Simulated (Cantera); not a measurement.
Cantera run:

```python
import numpy as np
import cantera as ct

gas_names = """
    N
""".split()
cond_names = """
    Si(cr) Si(L) Si3N4(a)
""".split()


# ... load() reads the species with a 1 bar reference pressure and builds the phases ...
species = {s.name: s for s in load("nasa_gas.yaml", gas_names) + load("nasa_condensed.yaml", cond_names)}
# Each term lists the table entries of one substance; the one whose range holds T is used.
reactions = {
    '4 N(g) + 3 Si = Si3N4':
        [(-4, ['N']), (-3, ['Si(cr)', 'Si(L)']), (1, ['Si3N4(a)'])],
}


def pick(names, T):
    return next(species[n] for n in names if species[n].thermo.min_temp <= T <= species[n].thermo.max_temp)


results = []
for label, terms in reactions.items():
    print(label)
    print("     T/K   dH/kJ  dS/(J/K)   dG/kJ   log10 K")
    for T in [1923, 1998, 2073, 2148, 2223, 2298, 2373]:
        used = [(nu, pick(names, T)) for nu, names in terms]
        dH = sum(nu * s.thermo.h(T) for nu, s in used) / 1e6
        dS = sum(nu * s.thermo.s(T) for nu, s in used) / 1e3
        dG = dH - T * dS / 1e3
        logK = -dG * 1e6 / (ct.gas_constant * T * np.log(10))
        results.append((label, T, dH, dS, dG, logK, [s.name for _, s in used]))
        print(f"{T:8g} {dH:8.1f} {dS:8.1f} {dG:8.1f} {logK:8.2f}")
```

Result:

```
4 N(g) + 3 Si = Si3N4
     T/K   dH/kJ  dS/(J/K)   dG/kJ   log10 K
    1923  -2794.5   -674.6  -1497.2    40.67
    1998  -2793.0   -673.8  -1446.7    37.82
    2073  -2791.4   -673.1  -1396.2    35.18
    2148  -2789.8   -672.3  -1345.7    32.72
    2223  -2788.2   -671.6  -1295.3    30.44
    2298  -2786.6   -670.9  -1245.0    28.30
    2373  -2784.9   -670.1  -1194.7    26.30
```

Standard-state values (1 bar) from the NASA 1993 polynomials, evaluated with Cantera. Condensed species are held in their standard states even where they would react or evaporate.
